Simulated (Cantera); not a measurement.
Cantera run:

```python
import numpy as np
import cantera as ct

gas_names = """
    AL ALH ALO ALOH ALO2 ALO2H AL2 AL2O AL2O2 H HALO HO2 H2 H2O H2O2 O OH O2 O3
""".split()
cond_names = """
    AL(cr) AL(L) AL2O3(a) AL2O3(L) H2O(s) H2O(L)
""".split()


def load(file, names, dense=False):
    # The tables refer to 1 bar. Condensed volumes are neglected.
    table = {s.name: s for s in ct.Species.list_from_file(file)}
    out = []
    for n in names:
        d = dict(table[n].input_data)
        d["thermo"] = dict(d["thermo"], **{"reference-pressure": 1e5})
        if dense:
            d["equation-of-state"] = {"model": "constant-volume", "density": "1e6 g/cm^3"}
        out.append(ct.Species.from_dict(d))
    return out


gas = ct.Solution(thermo="ideal-gas", species=load("nasa_gas.yaml", gas_names))
cond = {s.name: ct.Solution(thermo="fixed-stoichiometry", species=[s], name=s.name)
        for s in load("nasa_condensed.yaml", cond_names, dense=True)}
atoms = {
    'Al': {'AL': 1},
    'O2': {'O': 2},
    'H2': {'H': 2},
}
top_T = {}  # K; cautious upper limits of use, not melting points


def equilibrate(T, P, feed):
    n = {}
    for name, mol in feed.items():
        for a, k in atoms[name].items():
            n[a] = n.get(a, 0.0) + k * mol
    gas.TPX = T, P, n
    mass = sum(n.values()) * gas.mean_molecular_weight
    gas.equilibrate("TP")
    valid = [c for c in cond.values() if c.min_temp <= T <= top_T.get(c.name, c.max_temp)]
    mix = ct.Mixture([(gas, mass / gas.mean_molecular_weight)] + [(c, 0.0) for c in valid])
    mix.T, mix.P = T, P
    mix.equilibrate("TP", solver="vcs", rtol=1e-11, max_steps=5000)
    return mix


results = []
P = 100000  # Pa
for T in [1273, 1373, 1473, 1573, 1673, 1773, 1873, 1973, 2073, 2173, 2273]:
    for m in [120, 150, 180, 210, 250, 300, 360, 430, 520, 620]:
        feed = {'Al': 1, 'O2': 0.7, 'H2': m}  # mol
        mix = equilibrate(T, P, feed)
        results.append((T, P, feed, dict(zip(mix.species_names, mix.species_moles))))

for T, P, feed, n in results:
    print(f"{T:7g} {feed['H2']:10.4g}  " + (" + ".join(c for c in cond_names if n.get(c, 0) > 1e-12) or "gas only"))
```

Output:

```
   1273        120  AL(L) + AL2O3(a)
   1273        150  AL(L) + AL2O3(a)
   1273        180  AL(L) + AL2O3(a)
   1273        210  AL(L) + AL2O3(a)
   1273        250  AL(L) + AL2O3(a)
   1273        300  AL(L) + AL2O3(a)
   1273        360  AL(L) + AL2O3(a)
   1273        430  AL(L) + AL2O3(a)
   1273        520  AL(L) + AL2O3(a)
   1273        620  AL(L) + AL2O3(a)
   1373        120  AL(L) + AL2O3(a)
   1373        150  AL(L) + AL2O3(a)
   1373        180  AL(L) + AL2O3(a)
   1373        210  AL(L) + AL2O3(a)
   1373        250  AL(L) + AL2O3(a)
   1373        300  AL(L) + AL2O3(a)
   1373        360  AL(L) + AL2O3(a)
   1373        430  AL(L) + AL2O3(a)
   1373        520  AL(L) + AL2O3(a)
   1373        620  AL(L) + AL2O3(a)
   1473        120  AL(L) + AL2O3(a)
   1473        150  AL(L) + AL2O3(a)
   1473        180  AL(L) + AL2O3(a)
   1473        210  AL(L) + AL2O3(a)
   1473        250  AL(L) + AL2O3(a)
   1473        300  AL(L) + AL2O3(a)
   1473        360  AL(L) + AL2O3(a)
   1473        430  AL(L) + AL2O3(a)
   1473        520  AL(L) + AL2O3(a)
   1473        620  AL(L) + AL2O3(a)
   1573        120  AL(L) + AL2O3(a)
   1573        150  AL(L) + AL2O3(a)
   1573        180  AL(L) + AL2O3(a)
   1573        210  AL(L) + AL2O3(a)
   1573        250  AL(L) + AL2O3(a)
   1573        300  AL(L) + AL2O3(a)
   1573        360  AL(L) + AL2O3(a)
   1573        430  AL(L) + AL2O3(a)
   1573        520  AL2O3(a)
   1573        620  AL2O3(a)
   1673        120  AL(L) + AL2O3(a)
   1673        150  AL2O3(a)
   1673        180  AL2O3(a)
   1673        210  AL2O3(a)
   1673        250  AL2O3(a)
   1673        300  AL2O3(a)
   1673        360  AL2O3(a)
   1673        430  AL2O3(a)
   1673        520  AL2O3(a)
   1673        620  AL2O3(a)
   1773        120  AL2O3(a)
   1773        150  AL2O3(a)
   1773        180  AL2O3(a)
   1773        210  AL2O3(a)
   1773        250  AL2O3(a)
   1773        300  AL2O3(a)
   1773        360  AL2O3(a)
   1773        430  AL2O3(a)
   1773        520  AL2O3(a)
   1773        620  AL2O3(a)
   1873        120  AL2O3(a)
   1873        150  AL2O3(a)
   1873        180  AL2O3(a)
   1873        210  AL2O3(a)
   1873        250  AL2O3(a)
   1873        300  AL2O3(a)
   1873        360  AL2O3(a)
   1873        430  AL2O3(a)
   1873        520  AL2O3(a)
   1873        620  AL2O3(a)
   1973        120  AL2O3(a)
   1973        150  AL2O3(a)
   1973        180  AL2O3(a)
   1973        210  AL2O3(a)
   1973        250  AL2O3(a)
   1973        300  AL2O3(a)
   1973        360  AL2O3(a)
   1973        430  AL2O3(a)
   1973        520  AL2O3(a)
   1973        620  AL2O3(a)
   2073        120  AL2O3(a)
   2073        150  AL2O3(a)
   2073        180  AL2O3(a)
   2073        210  AL2O3(a)
   2073        250  AL2O3(a)
   2073        300  AL2O3(a)
   2073        360  AL2O3(a)
   2073        430  AL2O3(a)
   2073        520  AL2O3(a)
   2073        620  AL2O3(a)
   2173        120  AL2O3(a)
   2173        150  AL2O3(a)
   2173        180  AL2O3(a)
   2173        210  AL2O3(a)
   2173        250  AL2O3(a)
   2173        300  AL2O3(a)
   2173        360  AL2O3(a)
   2173        430  AL2O3(a)
   2173        520  AL2O3(a)
   2173        620  AL2O3(a)
   2273        120  AL2O3(a)
   2273        150  AL2O3(a)
   2273        180  AL2O3(a)
   2273        210  AL2O3(a)
   2273        250  AL2O3(a)
   2273        300  AL2O3(a)
   2273        360  AL2O3(a)
   2273        430  AL2O3(a)
   2273        520  AL2O3(a)
   2273        620  AL2O3(a)
```

Cantera equilibrium calculation (NASA polynomials, part measured and part estimated; ideal gas, pure solids and liquids). Mutual solubility and eutectic melting of coexisting phases are not modelled.
